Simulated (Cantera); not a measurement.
Mixture: C2H4 : O2 : N2 = 1 : 3 : 11.1 (molar parts), equivalence ratio 1.0, at 1.20 bar, adiabatic and at constant pressure. Ignition delay is the time to a rise of 400 K.

Computed with Cantera and GRI-Mech 3.0 (53 species, 325 reactions). GRI-Mech 3.0 was tuned for natural gas; its chemistry of ethylene as a main component is partial and can be far from experiment.

```csv
quantity,before,after
delay at 1250 K,0.169 ms,0.199 ms
delay at 1350 K,61.9 µs,56.8 µs
delay at 1450 K,34.2 µs,29.3 µs
delay at 1550 K,22.1 µs,18.6 µs
delay at 1650 K,15.6 µs,13.1 µs
delay at 1750 K,11.5 µs,9.85 µs
delay at 1850 K,8.86 µs,7.71 µs
apparent activation energy between 1650 and 1850 K,71 kJ/mol,67 kJ/mol
```

Problem. What was changed between the two runs?
A. C2H4 1 to 0.36 parts
B. pressure from 1.20 bar to 4.80 bar
C. C2H4 1 to 2 parts
D. pressure from 1.20 bar to 1.10 bar

Solution. C, C2H4 1 to 2 parts
